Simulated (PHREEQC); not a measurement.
HCl is added in steps, without added water, to 1 kg of water holding 0.0023 mol/kgw TMAH, 3.7e-05 mol/kgw H4SiO4 and 0.0014 mol/kgw K2CO3, at 25 °C. Oxygen is held at 0.21 atm. The system is closed to CO2. No solid was allowed to form.

Base run: PHREEQC, ion-association model, wateq4f.dat. Each further column changes one thing. The table gives pH.

| HCl added (mol) | base | temperature from 25 to 50 °C | TMAH replaced by (CH3)4NCl at the same molality | TMAH replaced by (CH3)4NF at the same molality | solids may form |
|---|---|---|---|---|---|
| 0 | 11.34 | 10.64 | 10.57 | 10.57 | 11.34 |
| 0.0006094 | 11.21 | 10.54 | 10.13 | 10.13 | 11.21 |
| 0.001219 | 11.05 | ? | 9.31 | 9.31 | 11.05 |
| 0.001828 | 10.82 | ? | 6.67 | 6.68 | 10.82 |
| 0.002437 | 10.48 | 10.00 | 5.86 | 5.87 | 10.48 |
| 0.003047 | 10.00 | ? | 3.63 | 4.19 | 10.00 |
| 0.003453 | 9.46 | 9.16 | 3.22 | 3.75 | 9.46 |
| 0.004063 | 6.78 | 6.71 | ? | ? | 6.78 |
| 0.004672 | 5.96 | 5.90 | 2.76 | 3.16 | 5.96 |
| 0.005281 | 3.76 | 3.76 | 2.64 | 2.98 | 3.76 |
| 0.005891 | 3.13 | 3.13 | 2.55 | 2.84 | 3.13 |
| 0.0065 | 2.89 | 2.89 | 2.47 | ? | 2.89 |

### Question
Fill in the missing entries.

### Answer

- 0.001219, temperature from 25 to 50 °C: 10.41
- 0.001828, temperature from 25 to 50 °C: 10.24
- 0.003047, temperature from 25 to 50 °C: 9.64
- 0.004063, TMAH replaced by (CH3)4NCl at the same molality: 2.93
- 0.004063, TMAH replaced by (CH3)4NF at the same molality: 3.40
- 0.0065, TMAH replaced by (CH3)4NF at the same molality: 2.72

(CH3)4N+ isn't in the database: it is added as a free cation with an ion size of 4 Å. Constants without temperature data keep their 25 °C values here. SiF6-2 is the database's only silicon fluoride. Solids allowed in the column 'solids may form': SiO2(a).
